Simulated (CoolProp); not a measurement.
A single-stage vapour-compression cycle with the fluid: evaporating at 293.15 K (dew point), condensing at 329.15 K (bubble point), superheat 2 K, subcooling 2 K, compressor efficiency 0.8, no pressure losses. The same conditions are run with several fluids, on thermodynamics alone (safety and materials aside).

Model: reference Helmholtz-energy equation of state of each fluid (R1234yf: Lemmon 2022; R22: Kamei 1995; R236FA: Pan 2012; R1336mzz(E): Akasaka 2023; methanol: de Reuck 1993; R1234ze(E): Thol 2016), in CoolProp.

```tsv
fluid	cooling COP	pressure ratio	discharge temperature (K)	refrigerating effect (kJ/kg)	volumetric capacity (kJ/m³)
R1234yf	4.95	2.53	332.1	102	3300
R22	(withheld)	2.44	351.1	145	(withheld)
R236FA	5.30	2.99	329.2	(withheld)	1650
R1336mzz(E)	(withheld)	3.16	329.2	106	1230
methanol	5.89	5.52	412.0	1090	190
R1234ze(E)	5.25	2.71	333.2	124	2770
```

**Question.** What belongs in the gaps?

**Answer.** 
- R22, cooling COP: 5.22
- R22, volumetric capacity (kJ/m³): 5490
- R236FA, refrigerating effect (kJ/kg): 107
- R1336mzz(E), cooling COP: 5.33

The compression ends wet for: R236FA; R1336mzz(E).
